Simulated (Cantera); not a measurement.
What does this Cantera script print?

```python
import numpy as np
import cantera as ct

gas_names = """
    NH3 O3 OH
""".split()
cond_names = """
    Cr2O3(s) Cr2O3(L) CrN(s)
""".split()


# ... load() reads the species with a 1 bar reference pressure and builds the phases ...
species = {s.name: s for s in load("nasa_gas.yaml", gas_names) + load("nasa_condensed.yaml", cond_names)}
# Each term lists the table entries of one substance; the one whose range holds T is used.
reactions = {
    '2 NH3(g) + Cr2O3 + O3(g) = 6 OH(g) + 2 CrN':
        [(-2, ['NH3']), (-1, ['Cr2O3(s)', 'Cr2O3(L)']), (-1, ['O3']), (6, ['OH']), (2, ['CrN(s)'])],
}


def pick(names, T):
    return next(species[n] for n in names if species[n].thermo.min_temp <= T <= species[n].thermo.max_temp)


results = []
for label, terms in reactions.items():
    print(label)
    print("     T/K   dH/kJ  dS/(J/K)   dG/kJ   log10 K")
    for T in [300, 700, 800, 900, 1000, 1100]:
        used = [(nu, pick(names, T)) for nu, names in terms]
        dH = sum(nu * s.thermo.h(T) for nu, s in used) / 1e6
        dS = sum(nu * s.thermo.s(T) for nu, s in used) / 1e3
        dG = dH - T * dS / 1e3
        logK = -dG * 1e6 / (ct.gas_constant * T * np.log(10))
        results.append((label, T, dH, dS, dG, logK, [s.name for _, s in used]))
        print(f"{T:8g} {dH:8.1f} {dS:8.1f} {dG:8.1f} {logK:8.2f}")
```

Output:

```
2 NH3(g) + Cr2O3 + O3(g) = 6 OH(g) + 2 CrN
     T/K   dH/kJ  dS/(J/K)   dG/kJ   log10 K
     300   1086.8    472.8    944.9  -164.52
     700   1098.2    499.8    748.4   -55.85
     800   1098.7    500.4    698.4   -45.60
     900   1098.8    500.5    648.3   -37.63
    1000   1098.4    500.1    598.3   -31.25
    1100   1097.8    499.6    548.3   -26.04
```

Cantera with NASA thermochemical tables; ideal gases at 1 bar, condensed phases pure. Condensed species are held in their standard states even where they would react or evaporate.
